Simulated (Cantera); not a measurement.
Cantera with NASA thermochemical tables; ideal gases at 1 bar, condensed phases pure. Values are per mole of reaction as written; species without (g) are pure solids or liquids, kept so even where they would boil at 1 bar.

0.6667 Al + Cl2(g) → 0.3333 Al2Cl6(g), with ΔH° = -431.9 kJ and ΔS° = -83.6 J/K at 300 K.

How far is the shortcut ΔG° ≈ ΔH°(300 K) − T·ΔS°(300 K) from the full temperature-dependent value at 423, 523, 623, 723, 823, 923, 1023, 1123, 1223, 1323 K?


```tsv
T (K)	shortcut (kJ)	full (kJ)	difference (kJ)	difference in log10 K	condensed phases
423	-396.6	-396.6	0.1	-0.01	Al(s)
523	-388.2	-388.4	0.2	-0.02	Al(s)
623	-379.8	-380.3	0.4	-0.04	Al(s)
723	-371.5	-372.2	0.7	-0.05	Al(s)
823	-363.1	-364.2	1.0	-0.06	Al(s)
923	-354.8	-356.1	1.4	-0.08	Al(s)
1023	-346.4	-347.4	1.0	-0.05	Al(l)
1123	-338.1	-338.7	0.6	-0.03	Al(l)
1223	-329.7	-329.9	0.2	-0.01	Al(l)
1323	-321.3	-321.2	-0.2	0.01	Al(l)
```
The shortcut ignores heat capacities and the phase changes listed.
